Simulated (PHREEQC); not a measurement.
A solution holds 0.0014 mol HNO3, 0.275 mol K2SO4 and 0.00012 mol CuSO4 per kg of water, at 91 °C. Closed to the air; pH follows from the charge balance.

All values are PHREEQC results (ion-association model, wateq4f.dat), not measurements.

### Question
Give the saturation index SI = log(IAP/K) of Cu(OH)2 (Cu(OH)2), Chalcanthite (CuSO4:5H2O), Tenorite (CuO), before anything precipitates. Which could form?

### Answer
Cu(OH)2 -3.26; Chalcanthite -4.19; Tenorite -2.23. All of them are undersaturated. (pH 4.16.)

Constants without temperature data keep their 25 °C values here.
